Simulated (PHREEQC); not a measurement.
# Acid mine or pickling water

Model water analysis in mg/L, 25 °C, pH 3.75, pe 9.1:

| constituent | mg/L |
|---|---|
| Na | 73.5 |
| K | 5.1 |
| Ca | 34.5 |
| Mg | 40.3 |
| Cl | 64 |
| S(6) as SO4 | 321 |
| Zn | 0.0768 |
| N(5) as NO3 | 0.0662 |
| Al | 0.759 |
| Mn(2) | 0.325 |
| Ba | 1.52 |

Valence states are taken as typed.

Model: ion-association model, phreeqc.dat, run in PHREEQC.

Precipitation was switched off in this run.

Task: Predict the ionic strength, specific conductance.

Result: ionic strength 0.0123 mol/kgw; specific conductance 921 µS/cm.

Task: In which forms is Ba present?

Result: Ba+2 64 %, BaSO4 36 % of the Ba.

Saturation is exceeded, for instance for Barite; the values hold only as long as no solid forms. Species that the database lacks are ignored.
